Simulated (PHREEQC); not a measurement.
PHREEQC input (ion-association model, wateq4f.dat):

```
SOLUTION_MASTER_SPECIES
  An  An-  0  An  62.0  # stands for a non-complexing anion
SOLUTION_SPECIES
  An- = An-
    -log_k 0
    -gamma 3.0 0
PHASES
  Fix_H+
    H+ = H+
    -log_k 0
SOLUTION 1
  temp 25
  units mmol/kgw
  pH 7 charge
  S(6) 0.00052
  Cu(2) 0.00052
  Cl 0.13
  Cd 0.065
  Na 10
  An 10
END
SELECTED_OUTPUT 1
  -reset false
  -pH true
  -pe true
  -ionic_strength true
  -water true
  -totals Cd Cl Cu Na S Cu(1) Cu(2) S(-2) S(6)
  -molalities Hfo_wOH Hfo_wOH2+ Hfo_wO- Hfo_sOH Hfo_sOH2+ Hfo_sO- Hfo_wSO4- Hfo_wOHSO4-2 Hfo_sOCu+ Hfo_wOCu+
    Hfo_sOCd+ Hfo_wOCd+
  -saturation_indices Cu(OH)2 Brochantite Antlerite Atacamite Cd(OH)2 CdOHCl Halite Mirabilite Chalcanthite
USER_PUNCH 1
  -headings sigma psi
  10 PUNCH EDL("sigma", "Hfo"), EDL("psi", "Hfo")
PRINT
  -reset false
USE solution 1
SURFACE 1
  Hfo_wOH 0.000337079 600 0.15
  Hfo_sOH 8.42697e-06
EQUILIBRIUM_PHASES 1
  Fix_H+ -4 HAn 10
    -force_equality true
  O2(g) -0.68 10
END
# ... the last block is repeated for the other 12 points of pH, with NaOH or the acid as the point needs
```

Selected output (columns that matter, 13 of 13 rows; pH added in front):

```
pH	mu	Cd	Cu	Na	S	si_Cu(OH)2	si_Brochantite	si_Antlerite	si_Atacamite	si_Cd(OH)2	si_CdOHCl	si_Halite	si_Mirabilite	si_Chalcanthite
4	0.010406	6.4997e-05	5.1176e-07	0.01	3.2987e-10	-7.1046	-26.879	-21.364	-12.203	-10.023	-7.8275	-7.5613	-12.659	-13.506
4.67	0.010285	6.4952e-05	4.1944e-07	0.01	1.4786e-09	-5.8503	-22.547	-18.287	-10.364	-8.6828	-7.1566	-7.5609	-12.003	-12.937
5.33	0.010239	6.4382e-05	1.2581e-07	0.01	9.3336e-09	-5.0538	-19.88	-16.416	-9.4313	-7.3663	-6.5	-7.5607	-11.202	-12.659
6	0.010205	6.0511e-05	1.8144e-08	0.01	7.1424e-08	-4.5628	-18.372	-15.399	-9.1191	-6.053	-5.8565	-7.5604	-10.318	-12.624
6.67	0.010177	5.484e-05	3.8595e-09	0.01	3.3126e-07	-4.0132	-16.847	-14.423	-8.6898	-4.7556	-5.2289	-7.5602	-9.6507	-12.748
7.33	0.010161	3.6432e-05	2.0509e-09	0.010045	4.9209e-07	-3.7192	-16.818	-14.688	-8.7613	-3.6136	-4.7464	-7.5576	-9.4739	-13.601
8	0.010138	8.0262e-06	3.5676e-09	0.01011	5.1671e-07	-3.412	-16.906	-15.084	-8.816	-2.9325	-4.7345	-7.554	-9.4454	-14.611
8.67	0.010138	5.856e-07	4.7692e-09	0.010137	5.1978e-07	-3.2812	-17.72	-16.029	-9.2242	-2.7396	-5.2114	-7.5526	-9.4402	-15.817
9.33	0.010161	3.7231e-08	5.6094e-09	0.010165	5.1999e-07	-3.2102	-18.756	-17.136	-9.7423	-2.6638	-5.7956	-7.5515	-9.4379	-17.066
10	0.010255	3.6322e-09	7.1129e-09	0.010267	5.2e-07	-3.1072	-19.685	-18.168	-10.207	-2.5593	-6.3613	-7.5476	-9.4304	-18.304
10.67	0.010677	1.3574e-09	1.0736e-08	0.0107	5.2e-07	-2.9295	-20.317	-18.978	-10.522	-2.3784	-6.8513	-7.5312	-9.3997	-19.47
11.33	0.012579	2.0073e-09	2.2494e-08	0.012622	5.2e-07	-2.6133	-20.388	-19.364	-10.553	-2.0521	-7.1884	-7.4663	-9.2784	-20.489
12	0.021809	1.0655e-08	1.0537e-07	0.021883	5.2e-07	-1.9731	-19.225	-18.842	-9.9559	-1.3328	-7.1526	-7.2535	-8.8855	-21.248
```

Complexes and solids missing from the database can't appear. The database's constant for dissolved Cu(OH)2 is higher than later reviews accept.
